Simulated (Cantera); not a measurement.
Feed: 1 mol Si₃N₄, a varied amount of C, 0.24 mol N₂, at 6.10 mbar.

Equilibrium computed with Cantera from the NASA thermochemical tables; the gas is ideal and each condensed phase is pure. Candidate condensed phases: C, Si, SiC, Si₃N₄; 20 gas species. Mutual solubility and eutectic melting of coexisting phases are not modelled. Equilibrium is a limit: real reactors are often held back by kinetics, nucleation or transport.

Task: What condenses at these points (T in K, n(C) in mol): (2225, 0.0067); (2375, 0.019); (2450, 0.77); (2525, 0.16); (2000, 0.77); (2600, 0.094); (2300, 0.16)?

Result: 
```tsv
T (K)	n(C) in mol	condensed phases	Si condensed (%)
2225	0.0067	Si	92.8
2375	0.019	Si	65.0
2450	0.77	SiC	15.7
2525	0.16	gas only	0.0
2000	0.77	Si + SiC	99.4
2600	0.094	gas only	0.0
2300	0.16	Si + SiC	82.9
```
